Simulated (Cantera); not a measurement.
Standard-state values (1 bar) from the NASA 1993 polynomials, evaluated with Cantera. Values are per mole of reaction as written; species without (g) are pure solids or liquids, kept so even where they would boil at 1 bar. NbO: taken at fixed stoichiometry.

### Question
Between 1273 and 2073 K, where is each reaction favourable under standard conditions?
- 2 NO2(g) + 3 H2O(g) + 7 NbO = 7 NbO2 + 2 NH3(g)

### Answer
- 2 NO2(g) + 3 H2O(g) + 7 NbO = 7 NbO2 + 2 NH3(g): ΔG° is -1347 kJ at 1273 K and -981 kJ at 2073 K; it stays negative (K > 1). ΔH° is -1908 kJ and ΔS° -448 J/K at 2073 K.
